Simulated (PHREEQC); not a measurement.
Part of a PHREEQC output (ion-association model, phreeqc.dat) (species under 1e-09 mol/kgw left out):

```
Initial solution 1.

-----------------------------Solution composition------------------------------

	Elements           Molality       Moles

	Mn(2)             9.900e-02   9.900e-02
	S(6)              1.050e-01   1.050e-01
	Zn                6.000e-03   6.000e-03

----------------------------Description of solution----------------------------

                                       pH  =   5.891      Charge balance
                                       pe  =   4.000
    Specific Conductance (µS/cm,  45°C)  = 12055
                        Density (g/cm³)  =   1.00514
                               Volume (L)  =   1.01073
                        Activity of water  =   0.997
                 Ionic strength (mol/kgw)  =   2.023e-01
                       Mass of water (kg)  =   1.000e+00
                 Total alkalinity (eq/kg)  =  -1.758e-15
                       Temperature (°C)  =  45.00
                  Electrical balance (eq)  =  -8.828e-13
 Percent error, 100*(Cat-|An|)/(Cat+|An|)  =  -0.00
                               Iterations  =   7
                                  Total H  = 1.110124e+02
                                  Total O  = 5.592622e+01

----------------------------Distribution of species----------------------------

                                               Log       Log       Log    mole V
   Species          Molality    Activity  Molality  Activity     Gamma  cm³/mol

   H+              1.625e-06   1.286e-06    -5.789    -5.891    -0.102      0.00
   OH-             4.484e-08   3.128e-08    -7.348    -7.505    -0.156     -3.08
   H2O             5.551e+01   9.974e-01     1.744    -0.001     0.000     18.19
Mn(2)         9.900e-02
   MnSO4           5.095e-02   5.338e-02    -1.293    -1.273     0.020     15.67
   Mn+2            4.805e-02   1.511e-02    -1.318    -1.821    -0.502    -17.44
   MnOH+           1.900e-06   1.388e-06    -5.721    -5.858    -0.136     (0)
S(6)          1.050e-01
   MnSO4           5.095e-02   5.338e-02    -1.293    -1.273     0.020     15.67
   SO4-2           4.968e-02   1.389e-02    -1.304    -1.857    -0.553     17.87
   ZnSO4           2.581e-03   2.705e-03    -2.588    -2.568     0.020     19.23
   Zn(SO4)2-2      8.923e-04   2.644e-04    -3.049    -3.578    -0.528      2.40
   HSO4-           3.763e-06   2.776e-06    -5.424    -5.557    -0.132     41.60
Zn            6.000e-03
   ZnSO4           2.581e-03   2.705e-03    -2.588    -2.568     0.020     19.23
   Zn+2            2.523e-03   7.188e-04    -2.598    -3.143    -0.545    -25.51
   Zn(SO4)2-2      8.923e-04   2.644e-04    -3.049    -3.578    -0.528      2.40
   ZnOH+           3.433e-06   2.533e-06    -5.464    -5.596    -0.132     (0)
   Zn(OH)2         5.194e-09   5.442e-09    -8.285    -8.264     0.020     (0)

------------------------------Saturation indices-------------------------------

  Phase               SI** log IAP   log K(318 K,   1 atm)

  H2(g)           -19.88    -23.01   -3.13  H2
  H2O(g)           -1.03     -0.00    1.03  H2O
  Hausmannite      -6.73     49.66   56.39  Mn3O4
  Manganite        -5.49     19.85   25.34  MnOOH
  O2(g)           -37.30    -40.31   -3.01  O2
  Pyrochroite      -5.24      9.96   15.20  Mn(OH)2
  Pyrolusite       -8.64     29.74   38.38  MnO2:H2O
  Zn(OH)2(e)       -2.86      8.64   11.50  Zn(OH)2

**For a gas, SI = log10(fugacity). Fugacity = pressure * phi / 1 atm.
  For ideal gases, phi = 1.
```

Task: What share of the Zn does its main species hold, and what mean charge does dissolved Zn carry?

Result: ZnSO4 holds 43 % of the Zn; over all its species the charge per Zn is 0.54.

No solid was allowed to form. Away from 25 °C the constants follow the database's enthalpies or fits; those with neither stay at their 25 °C values. Rows of some solids may be left out of the saturation table. The pe isn't typed and stays at its default of 4, so the indices of metals, sulfur and redox gases mean little. Solids whose constants lack an enthalpy keep their 25 °C log K in the table.
